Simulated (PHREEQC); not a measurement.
PHREEQC input (ion-association model, phreeqc.dat):

```
SOLUTION 1
  temp 70
  units mg/L
  pH 3.58
  pe 10.8
  Na 45.1
  K 154
  Ca 76.7
  Mg 38.2
  Cl 135
  S(6) 621 as SO4
  Fe(3) 0.219
  B 3.17
  Al 13.1
  Li 0.0421
  Cu(2) 1.09
END
```

Output (species under 1e-08 mol/kgw left out):

```
Initial solution 1.

-----------------------------Solution composition------------------------------

	Elements           Molality       Moles

	Al                4.860e-04   4.860e-04
	B                 2.936e-04   2.936e-04
	Ca                1.916e-03   1.916e-03
	Cl                3.812e-03   3.812e-03
	Cu(2)             1.717e-05   1.717e-05
	Fe(3)             3.926e-06   3.926e-06
	K                 3.943e-03   3.943e-03
	Li                6.074e-06   6.074e-06
	Mg                1.573e-03   1.573e-03
	Na                1.964e-03   1.964e-03
	S(6)              6.471e-03   6.471e-03

----------------------------Description of solution----------------------------

                                       pH  =   3.580
                                       pe  =  10.800
    Specific Conductance (µS/cm,  70°C)  = 3338
                        Density (g/cm³)  =   0.97868
                               Volume (L)  =   1.02291
                        Activity of water  =   1.000
                 Ionic strength (mol/kgw)  =   1.909e-02
                       Mass of water (kg)  =   1.000e+00
                 Total alkalinity (eq/kg)  =  -4.889e-04
                       Temperature (°C)  =  70.00
                  Electrical balance (eq)  =  -1.880e-03
 Percent error, 100*(Cat-|An|)/(Cat+|An|)  =  -7.73
                               Iterations  =   8
                                  Total H  = 1.110139e+02
                                  Total O  = 5.553303e+01

----------------------------Distribution of species----------------------------

                                               Log       Log       Log    mole V
   Species          Molality    Activity  Molality  Activity     Gamma  cm³/mol

   H+              2.981e-04   2.630e-04    -3.526    -3.580    -0.054      0.00
   H2O             5.551e+01   9.997e-01     1.744    -0.000     0.000     18.43
Al            4.860e-04
   AlSO4+          3.501e-04   3.022e-04    -3.456    -3.520    -0.064     (0)
   Al+3            7.149e-05   2.317e-05    -4.146    -4.635    -0.489    -45.01
   Al(SO4)2-       3.299e-05   2.848e-05    -4.482    -4.545    -0.064     (0)
   AlOH+2          2.247e-05   1.274e-05    -4.648    -4.895    -0.247    -29.33
   Al(OH)2+        8.965e-06   7.779e-06    -5.047    -5.109    -0.062     (0)
   Al(OH)3         4.956e-08   4.978e-08    -7.305    -7.303     0.002     (0)
   AlHSO4+2        2.379e-08   1.313e-08    -7.624    -7.882    -0.258     (0)
B             2.936e-04
   H3BO3           2.936e-04   2.949e-04    -3.532    -3.530     0.002     41.43
Ca            1.916e-03
   Ca+2            1.434e-03   8.120e-04    -2.843    -3.090    -0.247    -18.13
   CaSO4           4.791e-04   4.812e-04    -3.320    -3.318     0.002      8.53
   CaHSO4+         2.226e-06   1.918e-06    -5.653    -5.717    -0.065     (0)
Cl            3.812e-03
   Cl-             3.812e-03   3.277e-03    -2.419    -2.485    -0.066     17.91
   CuCl+           4.823e-07   4.152e-07    -6.317    -6.382    -0.065     -6.27
Cu(2)         1.717e-05
   Cu+2            1.209e-05   6.940e-06    -4.917    -5.159    -0.241    -27.40
   CuSO4           4.593e-06   4.614e-06    -5.338    -5.336     0.002     16.49
   CuCl+           4.823e-07   4.152e-07    -6.317    -6.382    -0.065     -6.27
Fe(3)         3.926e-06
   Fe(OH)2+        2.943e-06   2.553e-06    -5.531    -5.593    -0.062     (0)
   FeOH+2          8.195e-07   4.605e-07    -6.086    -6.337    -0.250     (0)
   FeSO4+          1.405e-07   1.216e-07    -6.852    -6.915    -0.063     (0)
K             3.943e-03
   K+              3.812e-03   3.275e-03    -2.419    -2.485    -0.066      9.97
   KSO4-           1.304e-04   1.131e-04    -3.885    -3.946    -0.062     34.25
Li            6.074e-06
   Li+             6.008e-06   5.229e-06    -5.221    -5.282    -0.060     -2.26
   LiSO4-          6.553e-08   5.673e-08    -7.184    -7.246    -0.063     (0)
Mg            1.573e-03
   Mg+2            8.236e-04   4.719e-04    -3.084    -3.326    -0.242    -23.17
   MgSO4           7.494e-04   7.527e-04    -3.125    -3.123     0.002      6.87
Na            1.964e-03
   Na+             1.933e-03   1.671e-03    -2.714    -2.777    -0.063      0.07
   NaSO4-          3.074e-05   2.667e-05    -4.512    -4.574    -0.062     11.39
S(6)          6.471e-03
   SO4-2           4.431e-03   2.485e-03    -2.354    -2.605    -0.251     16.24
   MgSO4           7.494e-04   7.527e-04    -3.125    -3.123     0.002      6.87
   CaSO4           4.791e-04   4.812e-04    -3.320    -3.318     0.002      8.53
   AlSO4+          3.501e-04   3.022e-04    -3.456    -3.520    -0.064     (0)
   HSO4-           2.280e-04   1.965e-04    -3.642    -3.707    -0.065     41.53
   KSO4-           1.304e-04   1.131e-04    -3.885    -3.946    -0.062     34.25
   Al(SO4)2-       3.299e-05   2.848e-05    -4.482    -4.545    -0.064     (0)
   NaSO4-          3.074e-05   2.667e-05    -4.512    -4.574    -0.062     11.39
   CuSO4           4.593e-06   4.614e-06    -5.338    -5.336     0.002     16.49
   CaHSO4+         2.226e-06   1.918e-06    -5.653    -5.717    -0.065     (0)
   FeSO4+          1.405e-07   1.216e-07    -6.852    -6.915    -0.063     (0)
   LiSO4-          6.553e-08   5.673e-08    -7.184    -7.246    -0.063     (0)
   AlHSO4+2        2.379e-08   1.313e-08    -7.624    -7.882    -0.258     (0)

------------------------------Saturation indices-------------------------------

  Phase               SI** log IAP   log K(343 K,   1 atm)

  Al(OH)3(a)       -2.15      6.10    8.25  Al(OH)3
  Alunite           6.11     -0.12   -6.23  KAl3(SO4)2(OH)6
  Fe(OH)3(a)       -2.88      2.01    4.89  Fe(OH)3
  Gibbsite          0.19      6.10    5.92  Al(OH)3
  Goethite          4.41      2.01   -2.39  FeOOH
  Gypsum           -1.00     -5.70   -4.69  CaSO4:2H2O
  H2(g)           -28.94    -32.08   -3.14  H2
  H2O(g)           -0.52     -0.00    0.51  H2O
  Halite           -6.86     -5.26    1.60  NaCl
  Hematite         11.00      4.03   -6.97  Fe2O3
  Jarosite-K       -0.18    -12.39  -12.22  KFe3(SO4)2(OH)6
  O2(g)           -12.51    -15.60   -3.09  O2
  Sylvite          -6.06     -4.97    1.10  KCl

**For a gas, SI = log10(fugacity). Fugacity = pressure * phi / 1 atm.
  For ideal gases, phi = 1.
```

No solid was allowed to form. Examples of supersaturated solids here: Hematite (slow to form), Goethite (slow to form). Others may be too. At this temperature some constants are extrapolated from 25 °C, and those without enthalpy data are left unchanged. Rows of some solids may be left out of the saturation table. Solids whose constants lack an enthalpy keep their 25 °C log K in the table.
